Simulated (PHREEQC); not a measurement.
Synthetic water in mg/kgw, 60 °C, pH 2.81, pe 11.9: Na 2290; K 109; Ca 244; Mg 291; Cl 178; S(6) as SO4 9180; Si as SiO2 3.41; Cu(2) 11; Li 0.388; Al 644; Pb 51; Ba 2.75.

Valence states are taken as typed.

Model: ion-association model, phreeqc.dat, run in PHREEQC.

No solid was allowed to form.

### Question
What ionic strength, charge-balance error does the model give?

### Answer
ionic strength 0.176 mol/kgw; charge-balance error 9.4 %.

### Question
In which forms is Li present?

### Answer
Li+ 95 %, LiSO4- 5.1 % of the Li.

Examples of supersaturated solids here: Barite, Anglesite. Others may be too. Species that the database lacks are ignored. Away from 25 °C the constants follow the database's enthalpies or fits; those with neither stay at their 25 °C values.
